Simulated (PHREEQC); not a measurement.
Part of a PHREEQC output (ion-association model, phreeqc.dat) (species under 1e-09 mol/kgw left out):

```
Initial solution 1.

-----------------------------Solution composition------------------------------

	Elements           Molality       Moles

	K                 5.700e-04   5.700e-04
	N(-3)             7.950e-03   7.950e-03
	Na                8.400e-05   8.400e-05
	P                 1.900e-04   1.900e-04
	Si                4.200e-05   4.200e-05

----------------------------Description of solution----------------------------

                                       pH  =  10.691      Charge balance
                                       pe  =   4.000
    Specific Conductance (µS/cm,  25°C)  = 184
                        Density (g/cm³)  =   0.99704
                               Volume (L)  =   1.00316
                        Activity of water  =   1.000
                 Ionic strength (mol/kgw)  =   1.138e-03
                       Mass of water (kg)  =   1.000e+00
                 Total alkalinity (eq/kg)  =   8.414e-03
                       Temperature (°C)  =  25.00
                  Electrical balance (eq)  =  -4.025e-14
 Percent error, 100*(Cat-|An|)/(Cat+|An|)  =  -0.00
                               Iterations  =   8
                                  Total H  = 1.110374e+02
                                  Total O  = 5.550766e+01

----------------------------Distribution of species----------------------------

                                               Log       Log       Log    mole V
   Species          Molality    Activity  Molality  Activity     Gamma  cm³/mol

   OH-             5.165e-04   4.972e-04    -3.287    -3.303    -0.017     -4.11
   H2O             5.551e+01   9.998e-01     1.744    -0.000     0.000     18.07
K             5.700e-04
   K+              5.698e-04   5.485e-04    -3.244    -3.261    -0.017      9.01
   KHPO4-          1.766e-07   1.701e-07    -6.753    -6.769    -0.016     38.11
N(-3)         7.950e-03
   NH3             7.665e-03   7.667e-03    -2.115    -2.115     0.000     24.42
   NH4+            2.846e-04   2.739e-04    -3.546    -3.562    -0.017     17.96
Na            8.400e-05
   Na+             8.397e-05   8.087e-05    -4.076    -4.092    -0.016     -1.47
   NaHPO4-         2.603e-08   2.507e-08    -7.585    -7.601    -0.016     33.50
P             1.900e-04
   HPO4-2          1.848e-04   1.590e-04    -3.733    -3.799    -0.065      6.72
   PO4-3           4.955e-06   3.522e-06    -5.305    -5.453    -0.148    -23.22
   KHPO4-          1.766e-07   1.701e-07    -6.753    -6.769    -0.016     38.11
   H2PO4-          5.412e-08   5.214e-08    -7.267    -7.283    -0.016     33.21
   NaHPO4-         2.603e-08   2.507e-08    -7.585    -7.601    -0.016     33.50
Si            4.200e-05
   H3SiO4-         3.695e-05   3.558e-05    -4.432    -4.449    -0.016     27.98
   H4SiO4          4.910e-06   4.911e-06    -5.309    -5.309     0.000     52.08
   H2SiO4-2        1.381e-07   1.189e-07    -6.860    -6.925    -0.065     (0)

------------------------------Saturation indices-------------------------------

  Phase               SI** log IAP   log K(298 K,   1 atm)

  Chalcedony       -1.76     -5.31   -3.55  SiO2
  H2(g)           -29.43    -32.53   -3.10  H2
  H2O(g)           -1.50     -0.00    1.50  H2O
  NH3(g)           -3.91     -2.12    1.80  NH3
  O2(g)           -24.42    -27.31   -2.89  O2
  Quartz           -1.33     -5.31   -3.98  SiO2
  SiO2(a)          -2.60     -5.31   -2.71  SiO2

**For a gas, SI = log10(fugacity). Fugacity = pressure * phi / 1 atm.
  For ideal gases, phi = 1.
```

Problem. What share of the N does its main species hold, and what mean charge does dissolved N carry?

Solution. NH3 holds 96 % of the N; over all its species the charge per N is 0.04.

This is a speciation only: nothing precipitates in the calculation. Rows of some solids may be left out of the saturation table. The pe isn't typed and stays at its default of 4, so the indices of metals, sulfur and redox gases mean little.
